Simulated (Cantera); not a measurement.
An isothermal, constant-pressure homogeneous reactor starts with C2H6 : O2 : N2 = 0.0062 : 0.01 : 1 (molar parts), at 1200 K and 9.57 atm. Integrator tolerance rtol = 1e-08.

Computed with Cantera and GRI-Mech 3.0 (53 species, 325 reactions).

Question: What does this change do: N2 1 to 1.4 parts?

Answer: 
| quantity | before | after |
|---|---|---|
| x(C2H6) at 5.00 s | 1.99e-6 (gas-phase equilibrium <1e-12) | 8.27e-7 (gas-phase equilibrium <1e-12) |
| x(O2) at 5.00 s | 2.39e-8 (gas-phase equilibrium <1e-12) | 1.79e-7 (gas-phase equilibrium <1e-12) |
| x(NO) at 5.00 s | 6.55e-11 (gas-phase equilibrium <1e-12) | 9.39e-11 (gas-phase equilibrium <1e-12) |
| x(H2O) at 5.00 s | 0.00912 (gas-phase equilibrium 0.00484) | 0.00649 (gas-phase equilibrium 0.00349) |
| x(C2H4) at 5.00 s | 0.000308 (gas-phase equilibrium <1e-12) | 0.000179 (gas-phase equilibrium <1e-12) |
| x(H2) at 5.00 s | 0.00555 (gas-phase equilibrium 0.0132) | 0.00417 (gas-phase equilibrium 0.00951) |
| x(HO2) at 5.00 s | 1.46e-12 (gas-phase equilibrium <1e-12) | 1.00e-11 (gas-phase equilibrium <1e-12) |
